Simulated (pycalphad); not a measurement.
Effect of Si content in Mg-Si-Cu

All values are pycalphad results on the COST 507 light-alloy database (1999) (1 atm), not direct measurements. The data set is of 1999 and partly superseded. Phase fractions are per mole of atoms.

```json
[
 {"alloy": "Mg-0.2721Si-9.357Cu (wt.%)", "liquidus (°C)": "616", "first solid": "hcp", "solidus (°C)": "478", "phases at 297 °C": "hcp 0.88, CUMG2 0.11, MG2SI 0.01"},
 {"alloy": "Mg-0.544Si-9.354Cu (wt.%)", "liquidus (°C)": "615", "first solid": "hcp", "solidus (°C)": "478", "phases at 297 °C": "hcp 0.87, CUMG2 0.11, MG2SI 0.01"},
 {"alloy": "Mg-1.087Si-9.347Cu (wt.%)", "liquidus (°C)": "612", "first solid": "hcp", "solidus (°C)": "478", "phases at 297 °C": "hcp 0.86, CUMG2 0.11, MG2SI 0.03"},
 {"alloy": "Mg-2.171Si-9.334Cu (wt.%)", "liquidus (°C)": "634", "first solid": "MG2SI", "solidus (°C)": "478", "phases at 297 °C": "hcp 0.83, CUMG2 0.11, MG2SI 0.06"},
 {"alloy": "Mg-3.252Si-9.32Cu (wt.%)", "liquidus (°C)": "679", "first solid": "MG2SI", "solidus (°C)": "478", "phases at 297 °C": "hcp 0.80, CUMG2 0.11, MG2SI 0.09"},
 {"alloy": "Mg-4.33Si-9.306Cu (wt.%)", "liquidus (°C)": "715", "first solid": "MG2SI", "solidus (°C)": "478", "phases at 297 °C": "hcp 0.77, MG2SI 0.12, CUMG2 0.11"}
]
```

Database names, with the compositions (at.%) that they take in these runs: CUMG2: Mg 67 Cu 33; MG2SI: Mg 67 Si 33.
